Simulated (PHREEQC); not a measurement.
Na2CO3 is added in steps, without added water, to 1 kg of water holding 4.5 mmol/kgw LiCl, 150 mmol/kgw NaHCO3 and 0.0092 mmol/kgw H4SiO4, at 25 °C. O2 is buffered at 0.21 atm. No CO2 enters from the air. Solids allowed: SiO2(a), Halite, Nahcolite, Natron. Others were left out.

Base run: PHREEQC, ion-association model, wateq4f.dat. Each further column changes one thing. The table gives NaCO3- (mol/kgw).

| Na2CO3 added (mol) | base | LiCl from 0.0045 to 0.00225 mol/kgw | diluted 100-fold with water | diluted 10-fold with water | no solid may form |
|---|---|---|---|---|---|
| 0 | 0.00120 | 0.00120 | 3.43e-7 | 2.64e-5 | 0.00120 |
| 0.016 | 0.00818 | 0.00820 | 0.00328 | 0.00422 | 0.00818 |
| 0.028 | 0.0145 | 0.0145 | 0.00764 | 0.00889 | 0.0145 |
| 0.044 | 0.0235 | 0.0235 | 0.0147 | 0.0163 | 0.0235 |
| 0.06 | 0.0329 | 0.0329 | 0.0229 | 0.0246 | 0.0329 |
| 0.072 | 0.0402 | 0.0403 | 0.0294 | 0.0312 | 0.0402 |
| 0.088 | 0.0504 | 0.0504 | 0.0387 | 0.0406 | 0.0504 |
| 0.1 | 0.0582 | 0.0582 | 0.0460 | 0.0480 | 0.0582 |
| 0.116 | 0.0688 | 0.0689 | 0.0561 | 0.0582 | 0.0688 |
| 0.132 | 0.0797 | 0.0798 | 0.0665 | 0.0687 | 0.0797 |
| 0.144 | 0.0881 | 0.0881 | 0.0746 | 0.0768 | 0.0881 |
| 0.16 | 0.0994 | 0.0994 | 0.0855 | 0.0878 | 0.0994 |
